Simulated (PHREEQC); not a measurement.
AlCl3 is added in steps, without added water, to 1 kg of water holding 0.00037 mol PbCl2 and 0.00074 mol HF, at 75 °C. Oxygen is held at 0.21 atm. CO2 is held at log p = -3.4 (atm). The run lets PbF2, Matlockite, Boehmite, Litharge, Cerrusite, Hydrocerrusite, Cotunnite, Laurionite precipitate or redissolve, and no other solid.

Base run: PHREEQC, ion-association model, wateq4f.dat. Each further column changes one thing. The table gives Al+3 (mol/kgw).

```
AlCl3 added (mol)      base  Davies equation for every ion  metal-ligand complexes left out  Debye-Hückel limiting law  all activity coefficients set to 1
-----------------  --------  -----------------------------  -------------------------------  -------------------------  ----------------------------------
0                         0                              0                                0                          0                                   0
0.0001833           2.04e-9                        2.09e-9                          7.89e-5                    2.14e-9                             1.43e-9
0.0003667           6.32e-7                        6.50e-7                         0.000184                    6.60e-7                             5.11e-7
0.00055             2.42e-5                        2.49e-5                              ___                    2.51e-5                             2.21e-5
0.0006417           5.56e-5                        5.70e-5                         0.000377                    5.75e-5                             5.12e-5
0.000825           0.000153                       0.000156                         0.000519                   0.000158                            0.000143
0.001008           0.000280                       0.000284                         0.000667                   0.000286                            0.000257
0.001192           0.000418                       0.000426                         0.000820                   0.000430                            0.000375
0.001375           0.000556                       0.000566                              ___                   0.000574                            0.000503
0.001558           0.000702                       0.000714                          0.00113                   0.000723                            0.000639
0.00165            0.000776                       0.000789                              ___                   0.000799                            0.000709
0.001833           0.000928                       0.000944                              ___                   0.000956                            0.000852
0.002017            0.00108                        0.00110                          0.00154                    0.00112                            0.000999
0.0022              0.00124                        0.00126                          0.00170                    0.00128                             0.00115
```

Problem. Some entries are withheld; supply them.

Solution. 
- 0.00055, metal-ligand complexes left out: 0.000310
- 0.001375, metal-ligand complexes left out: 0.000975
- 0.00165, metal-ligand complexes left out: 0.00121
- 0.001833, metal-ligand complexes left out: 0.00137

Away from 25 °C the constants follow the database's enthalpies or fits; those with neither stay at their 25 °C values. Fluoro complexes past AlF4- and FeF3 are missing from the database.
